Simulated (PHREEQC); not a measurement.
0.5 mol of Hxypyromorphite (Pb5(PO4)3OH) is brought to equilibrium with 1 kg of water, at 25 °C under several pressures of CO2. Oxygen is held at 0.21 atm. Only these solids could form: Hxypyromorphite, Pb(OH)2, Cerrusite, Hydrocerrusite.

Computed with PHREEQC (ion-association model, wateq4f.dat).

| log pCO2 (atm) | pH | dissolved Pb (mol/kgw) | dissolved P (mol/kgw) | CO2 (mol/kgw) | H2PO4- (mol/kgw) | Pb+2 (mol/kgw) | PbHCO3+ (mol/kgw) |
|---|---|---|---|---|---|---|---|
| -5 | 6.72 | 5.76e-7 | 3.46e-7 | 3.40e-7 | 2.60e-7 | 5.21e-7 | 3.29e-10 |
| -4.5 | 6.47 | 8.93e-7 | 5.36e-7 | 1.08e-6 | 4.52e-7 | 8.41e-7 | 9.41e-10 |
| -4 | 6.21 | 1.44e-6 | 8.66e-7 | 3.40e-6 | 7.85e-7 | 1.39e-6 | 2.71e-9 |
| -3.5 | 5.95 | 2.39e-6 | 1.43e-6 | 1.08e-5 | 1.35e-6 | 2.33e-6 | 7.87e-9 |
| -3 | 5.69 | 4.00e-6 | 2.40e-6 | 3.40e-5 | 2.33e-6 | 3.93e-6 | 2.29e-8 |
| -2.5 | 5.43 | 6.76e-6 | 4.05e-6 | 0.000108 | 3.98e-6 | 6.64e-6 | 6.69e-8 |
| -2 | 5.17 | 1.15e-5 | 6.89e-6 | 0.000340 | 6.82e-6 | 1.12e-5 | 1.95e-7 |
| -1.5 | 4.91 | 1.97e-5 | 1.18e-5 | 0.00108 | 1.17e-5 | 1.90e-5 | 5.70e-7 |
| -1 | 4.65 | 3.39e-5 | 2.03e-5 | 0.00340 | 2.02e-5 | 3.21e-5 | 1.66e-6 |
| -0.5 | 4.39 | 5.91e-5 | 3.55e-5 | 0.0108 | 3.52e-5 | 5.42e-5 | 4.80e-6 |
| 0 | 4.13 | 0.000105 | 6.29e-5 | 0.0340 | 6.22e-5 | 9.09e-5 | 1.38e-5 |

H3PO4, which wateq4f.dat lacks, is added to it with the constant of phreeqc.dat. The database has no phosphate complexes of Pb.
